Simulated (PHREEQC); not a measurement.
**Copper plating or etch bath: speciation**

Dissolve 0.1 mol Cu(NO3)2, 0.03 mol HBF4 and 0.0017 mol H3BO3 per kg of water at 70 °C. It is in equilibrium with CO2 at log p = -3.4 (atm). Otherwise closed; pH follows from the charge balance.

Computed with PHREEQC (ion-association model, wateq4f.dat).

Q: Give the saturation index SI = log(IAP/K) of Tenorite (CuO), Cu(OH)2 (Cu(OH)2), CuF2:2H2O (CuF2:2H2O), before anything precipitates. Which could form?

A: Tenorite -4.39; Cu(OH)2 -5.41; CuF2:2H2O -4.01. All of them are undersaturated. (pH 1.68.)

At this temperature some constants are extrapolated from 25 °C, and those without enthalpy data are left unchanged. Real BF4- forms and hydrolyses slowly; the run takes it at equilibrium.

A positive SI says that a solid can form, not how fast.
